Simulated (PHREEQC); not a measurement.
A made-up water analysis in mmol/kgw, 25 °C, pH 6.08: Na 367; K 82.7; Ca 41.6; Mg 37.4; Cl 561; S(6) 36.3; Alkalinity (meq/kgw) 1.21e-05; Ba 0.02; Si 1.5; Li 4.15.

Valence states are taken as typed.

Equilibrium calculation in PHREEQC: Pitzer model, pitzer.dat.

### Question
The ionic strength comes out as 0.738 mol/kgw. What activity coefficients do Ba+2, Cl-, SO4-2, Ca+2, Mg+2 get?

### Answer
Ba+2 0.18, Cl- 0.62, SO4-2 0.081, Ca+2 0.22, Mg+2 0.24. Single-ion values are on the MacInnes scale.

No solid was allowed to form. Saturation is exceeded, for instance for Barite; the values hold only as long as no solid forms.
